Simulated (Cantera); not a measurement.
Charge: 1 mol CCl₄, 0.22 mol HCl, equilibrated at 2127 °C and 0.133 bar.

Equilibrium computed with Cantera from the NASA thermochemical tables; the gas is ideal and each condensed phase is pure. Candidate condensed phases: C, C₆H₆, C₇H₈, C₈H₁₈; 91 gas species. Kinetics and transport are ignored.

Base state: Cl 0.930, HCl 0.0529, Cl₂ 0.0165, C₂Cl₂ 8.95e-5, H 7.70e-5, CCl₂ 1.10e-5 (mole fractions); condensed: C(graphite).

### Question
What changes in the equilibrium state with this change: temperature from 2127 °C to 1552 °C?

### Answer
| species | before | after |
|---|---|---|
| Cl | 0.930 | 0.577 |
| Cl₂ | 0.0165 | 0.352 |
| HCl | 0.0529 | 0.0705 |
| H | 7.70e-5 | 1.36e-7 |
| CCl₂ | 1.10e-5 | 5.21e-6 |
| C₂Cl₂ | 8.95e-5 | 6.79e-5 |
| C(graphite), mol | 0.999 | 1.000 |
